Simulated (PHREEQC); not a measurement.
0.55 mol of Quartz (SiO2) reacts with 1 kg of water holding 0.00036 mol KCl at 25 °C by the database's rate law, with 16 m² per mol, salt factor 1. Oxygen is held at 0.21 atm. CO2 is held at log p = -2.5 (atm). Solids allowed: Sylvite. Others were left out.

Base run: PHREEQC, ion-association model, phreeqc.dat. Each further column changes one thing. The table gives dissolved Si (mol/kgw).

```tsv
time (s)	base	surface area ten times larger	temperature from 25 to 40 °C
50000	8.94e-9	8.93e-8	5.09e-8
126000	2.25e-8	2.25e-7	1.28e-7
199000	3.56e-8	3.55e-7	2.02e-7
315000	5.63e-8	5.61e-7	3.20e-7
792000	1.41e-7	?	8.04e-7
1990000	3.55e-7	?	2.01e-6
3150000	5.61e-7	5.48e-6	3.17e-6
5000000	8.90e-7	8.56e-6	5.01e-6
1.26e7	2.23e-6	2.03e-5	?
3.15e7	5.48e-6	4.36e-5	2.92e-5
5.00e7	8.56e-6	6.01e-5	?
```

Problem. What belongs in the gaps?

Solution. 
- 792000, surface area ten times larger: 1.41e-6
- 1990000, surface area ten times larger: 3.50e-6
- 1.26e7, temperature from 25 to 40 °C: 1.23e-5
- 5.00e7, temperature from 25 to 40 °C: 4.40e-5

 At this temperature some constants are extrapolated from 25 °C, and those without enthalpy data are left unchanged.
